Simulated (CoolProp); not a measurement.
Properties of CF3OCH3 (HFE-143m) along the isobar 0.101 MPa (Tc = 377.9 K, pc = 3.645 MPa, ω = 0.289).

Model: reference Helmholtz-energy equation of state, Akasaka 2012, in CoolProp.

| T (K) | phase | density (kg/m³) | Joule-Thomson coefficient (K/MPa) |
|---|---|---|---|
| 276.3 | gas | 4.548 | 32.04 |
| 296.9 | gas | 4.198 | 24.65 |
| 317.4 | gas | 3.905 | 19.45 |
| 337.9 | gas | 3.653 | 15.70 |
| 358.4 | gas | 3.434 | 12.94 |
| 379 | gas | 3.240 | 10.85 |
| 399.5 | gas | 3.068 | 9.246 |
| 420 | gas | 2.914 | 7.976 |
